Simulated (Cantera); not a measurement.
## Dilute partial oxidation

A perfectly stirred reactor is fed with C2H4 : O2 : N2 = 0.014 : 0.0027 : 1 (molar parts), at 495 Torr; it is held at 1175 K, and followed from long to short residence time.

Computed with Cantera and GRI-Mech 3.0 (53 species, 325 reactions). GRI-Mech 3.0 was tuned for natural gas; its chemistry of ethylene as a main component is partial and can be far from experiment. GRI-Mech 3.0 stops at C3 and has no aromatics, soot or wall deposition, so with more carbon than oxygen in the feed, carbon stays in small species such as C2H2 where larger ones or solid carbon would form.

```json
[
 {"τ (s)": "2.1", "x C2H4": "0.00304", "x O2": "0.000109", "x CH4": "0.00160", "x NO": "1.94e-10", "x N2O": "2.55e-10"},
 {"τ (s)": "0.87", "x C2H4": "0.00396", "x O2": "0.000163", "x CH4": "0.00150", "x NO": "3.11e-10", "x N2O": "2.98e-10"},
 {"τ (s)": "0.36", "x C2H4": "0.00521", "x O2": "0.000240", "x CH4": "0.00133", "x NO": "4.95e-10", "x N2O": "3.27e-10"},
 {"τ (s)": "0.15", "x C2H4": "0.00669", "x O2": "0.000351", "x CH4": "0.00110", "x NO": "7.82e-10", "x N2O": "3.38e-10"},
 {"τ (s)": "0.059", "x C2H4": "0.00830", "x O2": "0.000529", "x CH4": "0.000820", "x NO": "1.23e-9", "x N2O": "3.26e-10"},
 {"τ (s)": "0.024", "x C2H4": "0.00969", "x O2": "0.000786", "x CH4": "0.000570", "x NO": "1.73e-9", "x N2O": "2.94e-10"},
 {"τ (s)": "0.0099", "x C2H4": "0.0108", "x O2": "0.00113", "x CH4": "0.000372", "x NO": "2.02e-9", "x N2O": "2.41e-10"},
 {"τ (s)": "0.0040", "x C2H4": "0.0118", "x O2": "0.00155", "x CH4": "0.000223", "x NO": "1.84e-9", "x N2O": "1.73e-10"}
]
```
x: mole fraction; the columns are a selection and need not sum to one.
